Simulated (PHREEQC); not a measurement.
Solution (40 °C): 0.054 mol/kgw Na2S, 0.0067 mol/kgw NaOH and 0.096 mol/kgw NaAsO2. Closed to the air; pH follows from the charge balance.

The numbers come from PHREEQC with the ion-association model, wateq4f.dat.

No solid was allowed to form.

Problem. Order these As species by the share of As that they hold, largest first: H2AsO3-, AsS(OH)(HS)-, HAsO3-2.

Solution. H2AsO3- (91 %), AsS(OH)(HS)- (8.0 %), HAsO3-2 (1.1 %)

The pH is 12.12 and the ionic strength 0.232 mol/kgw. Species that the database lacks are ignored. With this much S-2 the pH rests on the database's HS-/S-2 constant; if that pK is higher, the solution is more alkaline. At this temperature some constants are extrapolated from 25 °C, and those without enthalpy data are left unchanged. The database's pK near 12.9 for HS-/S-2 is now thought far too low, so its S-2 is overstated. The polysulfide entries of wateq4f.dat were taken out for this run.
